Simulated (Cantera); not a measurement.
Mixture: 6.62 % C₂H₄, 19.9 % O₂, 73.5 % N₂, equivalence ratio 1.0, at 4.74 atm, adiabatic and at constant pressure. Ignition delay is the time to a rise of 400 K.

Computed with Cantera and GRI-Mech 3.0 (53 species, 325 reactions). GRI-Mech 3.0 was tuned for natural gas; its chemistry of ethylene as a main component is partial and can be far from experiment.

### Question
Predict: delay at 1250 K; delay at 1350 K; delay at 1450 K; delay at 1550 K; delay at 1650 K; delay at 1750 K; delay at 1850 K; apparent activation energy between 1650 and 1850 K.

### Answer
```
Quantity                                               Result
--------------------------------------------------  ---------
delay at 1250 K                                      0.219 ms
delay at 1350 K                                       31.8 µs
delay at 1450 K                                       12.0 µs
delay at 1550 K                                       6.71 µs
delay at 1650 K                                       4.41 µs
delay at 1750 K                                       3.15 µs
delay at 1850 K                                       2.37 µs
apparent activation energy between 1650 and 1850 K  78 kJ/mol
```
